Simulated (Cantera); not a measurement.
Standard-state values (1 bar) from the NASA 1993 polynomials, evaluated with Cantera. Values are per mole of reaction as written; species without (g) are pure solids or liquids, kept so even where they would boil at 1 bar. VN, VO: taken at fixed stoichiometry.

3 NO(g) + 3 VO ⇌ 3 VN + 2 O3(g)

| T (K) | ΔH° (kJ) | ΔS° (J/K) | ΔG° (kJ) | log10 K |
|---|---|---|---|---|
| 498 | 649.3 | -171.3 | 734.6 | -77.05 |
| 573 | 648.4 | -172.9 | 747.5 | -68.14 |
| 648 | 647.8 | -174.0 | 760.5 | -61.30 |
| 723 | (withheld) | (withheld) | (withheld) | (withheld) |
| 798 | (withheld) | (withheld) | (withheld) | (withheld) |
| 873 | 646.0 | -176.4 | 799.9 | -47.86 |
| 948 | 645.2 | -177.2 | 813.2 | -44.81 |

### Question
Some entries are withheld; supply them.

### Answer

- 723, ΔH° (kJ): 647.2
- 723, ΔS° (J/K): -174.8
- 723, ΔG° (kJ): 773.6
- 723, log10 K: -55.89
- 798, ΔH° (kJ): 646.6
- 798, ΔS° (J/K): -175.6
- 798, ΔG° (kJ): 786.7
- 798, log10 K: -51.50
